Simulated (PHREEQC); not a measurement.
Consider water at 25 °C with 0.44 mol/kgw NaBr, 0.27 mol/kgw SrCl2 and 0.0019 mol/kgw H4SiO4. It is in equilibrium with CO2 at log p = 0 (atm). Otherwise closed; pH follows from the charge balance.

The numbers come from PHREEQC with the Pitzer model, pitzer.dat.

**Question.** Give the saturation index SI = log(IAP/K) of SiO2(a) (SiO2), Nahcolite (NaHCO3), Halite (NaCl), before anything precipitates. Which could form?

**Answer.** SiO2(a) -0.01; Nahcolite -4.17; Halite -2.56. All of them are undersaturated. (pH 3.74.)

In brines, pH and single-ion activities rest on the MacInnes convention.
